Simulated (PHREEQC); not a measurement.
PHREEQC input (Pitzer model, pitzer.dat):

```
SOLUTION 1
  temp 25
  units mol/kgw
  pH 7 charge
  Cl 11.2
  Mg 3
  Ca 2.6
  Br 2
  K 2
END
```

Output (species under 1e-10 mol/kgw left out):

```
Initial solution 1.

-----------------------------Solution composition------------------------------

	Elements           Molality       Moles

	Br                2.000e+00   2.000e+00
	Ca                2.600e+00   2.600e+00
	Cl                1.120e+01   1.120e+01
	K                 2.000e+00   2.000e+00
	Mg                3.000e+00   3.000e+00

----------------------------Description of solution----------------------------

                                       pH  =   2.627      Charge balance
                                       pe  =   4.000
    Specific Conductance (µS/cm,  25°C)  = 147890
                        Density (g/cm³)  =   1.42963
                               Volume (L)  =   1.26760
                        Activity of water  =   0.342
                 Ionic strength (mol/kgw)  =   1.880e+01
                       Mass of water (kg)  =   1.000e+00
                 Total alkalinity (eq/kg)  =   1.771e-15
                       Temperature (°C)  =  25.00
                  Electrical balance (eq)  =   1.015e-15
 Percent error, 100*(Cat-|An|)/(Cat+|An|)  =   0.00
                               Iterations  =  27
                         Gamma iterations  =  10
                      Osmotic coefficient  =   2.86640
                         Density of water  =   0.99704
                                  Total H  = 1.110124e+02
                                  Total O  = 5.550622e+01

----------------------------Distribution of species----------------------------

                                                    MacInnes  MacInnes
                                MacInnes       Log       Log       Log    mole V
   Species          Molality    Activity  Molality  Activity     Gamma  cm³/mol

   H+              5.936e-06   2.359e-03    -5.226    -2.627     2.599      0.00
   OH-             1.341e-09   1.466e-12    -8.872   -11.834    -2.962     20.45
   H2O             5.551e+01   3.416e-01     1.744    -0.466     0.000     18.07
Br            2.000e+00
   Br-             2.000e+00   5.955e+00     0.301     0.775     0.474     26.28
Ca            2.600e+00
   Ca+2            2.600e+00   1.000e+03     0.415     3.685     3.270     -9.53
Cl            1.120e+01
   Cl-             1.120e+01   1.159e+01     1.049     1.064     0.015     21.32
K             2.000e+00
   K+              2.000e+00   3.336e+00     0.301     0.523     0.222     17.62
Mg            3.000e+00
   Mg+2            3.000e+00   1.000e+03     0.477     4.596     4.119    -12.38
   MgOH+           5.935e-06   8.860e-06    -5.227    -5.053     0.174     (0)

------------------------------Saturation indices-------------------------------

  Phase               SI** log IAP   log K(298 K,   1 atm)

  Bischofite       -0.67      3.93    4.59  MgCl2:6H2O
  Brucite          -8.19    -19.07  -10.88  Mg(OH)2
  Carnallite        1.09      5.51    4.42  KMgCl3:6H2O
  H2O(g)           -1.97     -0.47    1.50  H2O
  MgCl2_2H2O       -8.77      5.79   14.56  MgCl2:2H2O
  MgCl2_4H2O       -2.12      4.86    6.98  MgCl2:4H2O
  Portlandite     -14.79    -19.98   -5.19  Ca(OH)2
  Sylvite           0.69      1.59    0.90  KCl

**For a gas, SI = log10(fugacity). Fugacity = pressure * phi / 1 atm.
  For ideal gases, phi = 1.
```

This is a speciation only: nothing precipitates in the calculation. The solution is supersaturated, for example in Sylvite, Carnallite, so a real one may precipitate; this is no full list. Complexes and solids missing from the database can't appear. Rows of some solids may be left out of the saturation table. The pe isn't typed and stays at its default of 4, so the indices of metals, sulfur and redox gases mean little.
